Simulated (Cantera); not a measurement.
Input (Python, Cantera):

```python
import numpy as np
import cantera as ct

gas = ct.Solution("gri30.yaml")
gas.TPX = 1575, 91000, {'C2H4': 1, 'O2': 1.3, 'N2': 4.9}
reactor = ct.IdealGasReactor(gas, energy="on", clone=False)
net = ct.ReactorNet([reactor])
net.rtol, net.atol = 1e-08, 1e-16
show = ['C2H4', 'O2', 'H2O2', 'H', 'HCN', 'CO2', 'H2O']
times = np.geomspace(7e-06, 9, 12)

steps = ct.SolutionArray(gas, extra=["t"])
rows = []
print(f"{'t/s':>10s}{'T/K':>9s}{'P/Pa':>11s}" + "".join(f"{s:>11s}" for s in show))
for t in times:
    while net.time < t:
        t_next = net.step()
        steps.append(gas.state, t=t_next)
    rows.append([np.interp(t, steps.t, y) for y in (steps.T, steps.P, *steps(*show).X.T)])
    print(f"{t:10.3e}{rows[-1][0]:9.1f}{rows[-1][1]:11.4g}" + "".join(f"{x:11.3e}" for x in rows[-1][2:]))
rate = np.gradient(steps.T, steps.t)
print("integrator steps:", len(steps.t))
if steps.T.max() > steps.T[0] + 200:
    print(f"time of steepest temperature rise: {steps.t[rate.argmax()]:.4e} s")
gas.TPX = 1575, 91000, {'C2H4': 1, 'O2': 1.3, 'N2': 4.9}
gas.equilibrate("UV")
print(f"equilibrium (UV): T = {gas.T:.1f} K  " + "  ".join(f"{s} {gas[s].X[0]:.3e}" for s in show))
```

It prints:

```
       t/s      T/K       P/Pa       C2H4         O2       H2O2          H        HCN        CO2        H2O
 7.000e-06   1574.9    9.1e+04  1.388e-01  1.805e-01  6.433e-10  1.124e-06  2.844e-15  1.157e-09  1.486e-06
 2.515e-05   3083.7  2.151e+05  3.538e-05  1.186e-03  1.228e-07  1.568e-02  4.935e-04  1.322e-02  8.243e-02
 9.033e-05   3001.8  2.183e+05  1.776e-15  5.335e-05  9.102e-09  2.991e-02  3.117e-05  9.610e-03  5.148e-02
 3.245e-04   2952.2  2.154e+05  7.403e-17  7.831e-05  1.060e-08  3.604e-02  9.166e-07  9.780e-03  5.070e-02
 1.166e-03   2952.8  2.154e+05  7.197e-17  7.927e-05  1.070e-08  3.613e-02  7.787e-07  9.804e-03  5.079e-02
 4.188e-03   2952.8  2.154e+05  7.195e-17  7.928e-05  1.070e-08  3.613e-02  7.768e-07  9.804e-03  5.079e-02
 1.504e-02   2952.8  2.154e+05  7.195e-17  7.928e-05  1.070e-08  3.613e-02  7.768e-07  9.804e-03  5.079e-02
 5.404e-02   2952.8  2.154e+05  7.195e-17  7.928e-05  1.070e-08  3.613e-02  7.768e-07  9.804e-03  5.079e-02
 1.941e-01   2952.8  2.154e+05  7.195e-17  7.928e-05  1.070e-08  3.613e-02  7.768e-07  9.804e-03  5.079e-02
 6.974e-01   2952.8  2.154e+05  7.195e-17  7.928e-05  1.070e-08  3.613e-02  7.768e-07  9.804e-03  5.079e-02
 2.505e+00   2952.8  2.154e+05  7.195e-17  7.928e-05  1.070e-08  3.613e-02  7.768e-07  9.804e-03  5.079e-02
 9.000e+00   2952.8  2.154e+05  7.195e-17  7.928e-05  1.070e-08  3.613e-02  7.768e-07  9.804e-03  5.079e-02
integrator steps: 1598
time of steepest temperature rise: 2.2523e-05 s
equilibrium (UV): T = 2952.8 K  C2H4 7.600e-17  O2 7.928e-05  H2O2 1.070e-08  H 3.613e-02  HCN 7.769e-07  CO2 9.804e-03  H2O 5.079e-02
```

Model: GRI-Mech 3.0 (53 species, 325 reactions), integrated in Cantera. GRI-Mech 3.0 was tuned for natural gas; its chemistry of ethylene as a main component is partial and can be far from experiment. Above 3000 K some thermodynamic fits are extrapolated.
